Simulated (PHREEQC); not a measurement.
0.093 g of hydrous ferric oxide (600 m²/g; 0.2 weak and 0.005 strong sites per Fe, Dzombak-Morel constants, diffuse double layer) in 1 kg of water with 0.005 mol/kgw of an inert sodium salt and 6.2e-07 mol CuSO4 and 4.9e-07 mol CdCl2, at 25 °C; the pH is set by adding NaOH or the inert anion's acid. O2 is buffered at 0.21 atm. No CO2 enters from the air. Nothing may precipitate in this run.

Base run: PHREEQC, ion-association model, wateq4f.dat. Each further column changes one thing. The table gives S sorbed (%).

```json
[
 {"pH": "3", "base": "100.0", "no electrostatic term (-no_edl)": "0.0", "background salt from 0.005 to 0.0005 mol/kgw": "100.0", "oxide from 0.093 to 0.46 g/kgw": "100.0", "3.1e-05 mol/kgw MgCl2 added": "100.0"},
 {"pH": "3.38", "base": "100.0", "no electrostatic term (-no_edl)": "0.0", "background salt from 0.005 to 0.0005 mol/kgw": "100.0", "oxide from 0.093 to 0.46 g/kgw": "100.0", "3.1e-05 mol/kgw MgCl2 added": "100.0"},
 {"pH": "4.12", "base": "99.9", "no electrostatic term (-no_edl)": "0.0", "background salt from 0.005 to 0.0005 mol/kgw": "100.0", "oxide from 0.093 to 0.46 g/kgw": "100.0", "3.1e-05 mol/kgw MgCl2 added": "99.9"},
 {"pH": "4.5", "base": "99.9", "no electrostatic term (-no_edl)": "0.0", "background salt from 0.005 to 0.0005 mol/kgw": "100.0", "oxide from 0.093 to 0.46 g/kgw": "100.0", "3.1e-05 mol/kgw MgCl2 added": "99.9"},
 {"pH": "5.25", "base": "98.7", "no electrostatic term (-no_edl)": "0.0", "background salt from 0.005 to 0.0005 mol/kgw": "99.6", "oxide from 0.093 to 0.46 g/kgw": "99.7", "3.1e-05 mol/kgw MgCl2 added": "98.7"},
 {"pH": "5.62", "base": "95.6", "no electrostatic term (-no_edl)": "0.0", "background salt from 0.005 to 0.0005 mol/kgw": "98.2", "oxide from 0.093 to 0.46 g/kgw": "99.1", "3.1e-05 mol/kgw MgCl2 added": "95.5"},
 {"pH": "6.38", "base": "55.6", "no electrostatic term (-no_edl)": "0.1", "background salt from 0.005 to 0.0005 mol/kgw": "69.2", "oxide from 0.093 to 0.46 g/kgw": "86.1", "3.1e-05 mol/kgw MgCl2 added": "55.3"},
 {"pH": "6.75", "base": "22.1", "no electrostatic term (-no_edl)": "0.1", "background salt from 0.005 to 0.0005 mol/kgw": "31.1", "oxide from 0.093 to 0.46 g/kgw": "57.8", "3.1e-05 mol/kgw MgCl2 added": "21.9"},
 {"pH": "7.5", "base": "1.2", "no electrostatic term (-no_edl)": "0.1", "background salt from 0.005 to 0.0005 mol/kgw": "1.6", "oxide from 0.093 to 0.46 g/kgw": "5.3", "3.1e-05 mol/kgw MgCl2 added": "1.2"},
 {"pH": "7.88", "base": "0.2", "no electrostatic term (-no_edl)": "0.1", "background salt from 0.005 to 0.0005 mol/kgw": "0.3", "oxide from 0.093 to 0.46 g/kgw": "1.1", "3.1e-05 mol/kgw MgCl2 added": "0.2"},
 {"pH": "8.62", "base": "0.0", "no electrostatic term (-no_edl)": "0.1", "background salt from 0.005 to 0.0005 mol/kgw": "0.0", "oxide from 0.093 to 0.46 g/kgw": "0.0", "3.1e-05 mol/kgw MgCl2 added": "0.0"},
 {"pH": "9", "base": "0.0", "no electrostatic term (-no_edl)": "0.0", "background salt from 0.005 to 0.0005 mol/kgw": "0.0", "oxide from 0.093 to 0.46 g/kgw": "0.0", "3.1e-05 mol/kgw MgCl2 added": "0.0"}
]
```

The database's constant for dissolved Cu(OH)2 is higher than later reviews accept. The oxide is taken as insoluble; below pH 4 it would dissolve.
